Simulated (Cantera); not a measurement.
Cantera with NASA thermochemical tables; ideal gases at 1 bar, condensed phases pure. Values are per mole of reaction as written; species without (g) are pure solids or liquids, kept so even where they would boil at 1 bar. The tables' values for C2F4, SiF2 are old estimates.

2 SiF2(g) + 5 C2F4(g) → 8 CF3(g) + 2 SiC

```
T (K)  ΔH° (kJ)  ΔS° (J/K)  ΔG° (kJ)  log10 K
-----  --------  ---------  --------  -------
300         [?]        [?]       [?]      [?]
598       552.3      122.1     479.3   -41.86
623       551.9      121.5     476.2   -39.93
648         [?]        [?]       [?]      [?]
673       551.2      120.4     470.2   -36.49
698       550.9      120.0     467.2   -34.96
723       550.6      119.6     464.2   -33.54
748       550.4      119.2     461.2   -32.21
773       550.1      118.9     458.2   -30.96
798         [?]        [?]       [?]      [?]
```

### Question
What belongs in the gaps?

### Answer

- 300, ΔH° (kJ): 559.7
- 300, ΔS° (J/K): 140.3
- 300, ΔG° (kJ): 517.6
- 300, log10 K: -90.13
- 648, ΔH° (kJ): 551.6
- 648, ΔS° (J/K): 120.9
- 648, ΔG° (kJ): 473.2
- 648, log10 K: -38.14
- 798, ΔH° (kJ): 549.8
- 798, ΔS° (J/K): 118.5
- 798, ΔG° (kJ): 455.3
- 798, log10 K: -29.80
